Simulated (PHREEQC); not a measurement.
4.6 g of hydrous ferric oxide (600 m²/g; 0.2 weak and 0.005 strong sites per Fe, Dzombak-Morel constants, diffuse double layer) in 1 kg of water with 0.3 mol/kgw of an inert sodium salt and 1.4e-05 mol/kgw NaH2PO4, 0.0061 mol/kgw CuCl2 and 3.2e-05 mol/kgw NaF, at 25 °C; the pH is set by adding NaOH or the inert anion's acid. Oxygen alone is held at its pressure in air (log pO2 = -0.68). CO2 from the air is kept out. No solid was allowed to form.

The series has 17 steps of pH, from 4 to 10.

All values are PHREEQC results (ion-association model, wateq4f.dat), not measurements.

### Question
Near which pH is half of the Cu sorbed, and on which side is more sorbed?

### Answer
Near pH 4.7, with more sorbed at higher pH.

### Question
Near which pH is half of the F sorbed, and on which side is more sorbed?

### Answer
Near pH 7.7, with more sorbed at lower pH.

Along this series the solution becomes supersaturated in solids that the run did not let form, among them Tenorite, Atacamite. Species that the database lacks are ignored. H3PO4, which wateq4f.dat lacks, is added to it with the constant of phreeqc.dat. The database has no phosphate complexes of Cu. The database's constant for dissolved Cu(OH)2 is higher than later reviews accept.
